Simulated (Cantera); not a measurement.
**CH4 + NH3 + H2O (carbon deposition, reforming and gasification)**

A closed system holds: 1 mol CH4, 0.02 mol NH3, 3.4 mol H2O, equilibrated at 37.0 Pa.

Cantera equilibrium calculation (NASA polynomials, part measured and part estimated; ideal gas, pure solids and liquids). Candidate condensed phases: C, C6H6, C7H8, C8H18, H2O; 136 gas species. The numbers say what is thermodynamically allowed, not how fast it happens.

From 1625 °C to 2225 °C nothing is condensed. The main C-bearing gas is CO throughout.

```
T (°C)     x H   x H2   x H2O    x CO       x O     x OH    x CO2      x O2
------  ------  -----  ------  ------  --------  -------  -------  --------
1625    0.0279  0.473   0.343   0.130   7.36e-5  0.00166   0.0225   2.33e-5
1725    0.0561  0.452   0.335   0.130  0.000376  0.00414   0.0210  0.000120
1825     0.103  0.418   0.319   0.127   0.00165  0.00937   0.0196  0.000538
1925     0.176  0.370   0.286   0.121   0.00628   0.0189   0.0177   0.00205
2025     0.277  0.310   0.226   0.113    0.0199   0.0325   0.0147   0.00605
2125     0.402  0.241   0.142   0.101    0.0485   0.0433   0.0101    0.0118
2225     0.529  0.167  0.0643  0.0895    0.0881   0.0422  0.00558    0.0140
```
x: gas mole fraction; nothing condenses.
